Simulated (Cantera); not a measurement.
Input: 1 mol SiH₂Cl₂, a varied amount of C₂H₂, 920 mol H₂, held at 133 Pa.

Equilibrium computed with Cantera from the NASA thermochemical tables; the gas is ideal and each condensed phase is pure. Candidate condensed phases: C, C₆H₆, C₇H₈, C₈H₁₈, Si, SiC; 109 gas species. The tables' values for SiCl₃ are old estimates. Rates play no part.

Task: What condenses at these points (T in °C, n(C₂H₂) in mol): (1777, 0.065); (1727, 0.27); (1727, 0.065); (1627, 0.13); (1602, 0.022)?

Result: 
| T (°C) | n(C₂H₂) in mol | condensed phases | Si condensed (%) |
|---|---|---|---|
| 1777 | 0.065 | gas only | 0.0 |
| 1727 | 0.27 | gas only | 0.0 |
| 1727 | 0.065 | gas only | 0.0 |
| 1627 | 0.13 | SiC | 12.4 |
| 1602 | 0.022 | gas only | 0.0 |
